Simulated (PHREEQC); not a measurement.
Part of a PHREEQC output (Pitzer model, pitzer.dat) (species under 1e-09 mol/kgw left out):

```
Initial solution 1.

-----------------------------Solution composition------------------------------

	Elements           Molality       Moles

	K                 9.600e-03   9.600e-03
	Mg                1.700e-03   1.700e-03
	Mn                1.300e-02   1.300e-02
	S(6)              2.465e-02   2.465e-02

----------------------------Description of solution----------------------------

                                       pH  =   2.309      Charge balance
                                       pe  =   4.000
    Specific Conductance (µS/cm,  25°C)  = 6088
                        Density (g/cm³)  =   1.00024
                               Volume (L)  =   1.00327
                        Activity of water  =   0.999
                 Ionic strength (mol/kgw)  =   8.062e-02
                       Mass of water (kg)  =   1.000e+00
                 Total alkalinity (eq/kg)  =  -1.030e-02
                       Temperature (°C)  =  25.00
                  Electrical balance (eq)  =  -6.805e-14
 Percent error, 100*(Cat-|An|)/(Cat+|An|)  =  -0.00
                               Iterations  =  14
                         Gamma iterations  =   3
                      Osmotic coefficient  =   0.76967
                         Density of water  =   0.99704
                                  Total H  = 1.110227e+02
                                  Total O  = 5.560482e+01

----------------------------Distribution of species----------------------------

                                                    MacInnes  MacInnes
                                MacInnes       Log       Log       Log    mole V
   Species          Molality    Activity  Molality  Activity     Gamma  cm³/mol

   H+              6.284e-03   4.913e-03    -2.202    -2.309    -0.107      0.00
   H2O             5.551e+01   9.992e-01     1.744    -0.000     0.000     18.07
K             9.600e-03
   K+              9.600e-03   7.638e-03    -2.018    -2.117    -0.099      9.22
Mg            1.700e-03
   Mg+2            1.700e-03   5.800e-04    -2.770    -3.237    -0.467    -21.20
Mn            1.300e-02
   Mn+2            1.300e-02   4.119e-03    -1.886    -2.385    -0.499    -18.34
S(6)          2.465e-02
   SO4-2           2.063e-02   6.483e-03    -1.685    -2.188    -0.503     15.67
   HSO4-           4.016e-03   3.034e-03    -2.396    -2.518    -0.122     40.51

------------------------------Saturation indices-------------------------------

  Phase               SI** log IAP   log K(298 K,   1 atm)

  Arcanite         -4.54     -6.42   -1.88  K2SO4
  Brucite         -15.73    -26.61  -10.88  Mg(OH)2
  Epsomite         -3.58     -5.43   -1.85  MgSO4:7H2O
  H2O(g)           -1.50     -0.00    1.50  H2O
  Hexahydrite      -3.86     -5.43   -1.57  MgSO4:6H2O
  Kieserite        -5.16     -5.43   -0.27  MgSO4:H2O
  Leonhardite      -4.54     -5.43   -0.89  MgSO4:4H2O
  Leonite          -7.87    -11.85   -3.98  K2Mg(SO4)2:4H2O
  Misenite        -35.30    -46.11  -10.81  K8H6(SO4)7
  Pentahydrite     -4.14     -5.43   -1.28  MgSO4:5H2O
  Schoenite        -7.52    -11.85   -4.33  K2Mg(SO4)2:6H2O

**For a gas, SI = log10(fugacity). Fugacity = pressure * phi / 1 atm.
  For ideal gases, phi = 1.
```

Q: What share of the S does its main species hold, and what mean charge does dissolved S carry?

A: SO4-2 holds 84 % of the S; over all its species the charge per S is -1.84.

Precipitation was switched off in this run. Rows of some solids may be left out of the saturation table. The pe isn't typed and stays at its default of 4, so the indices of metals, sulfur and redox gases mean little.
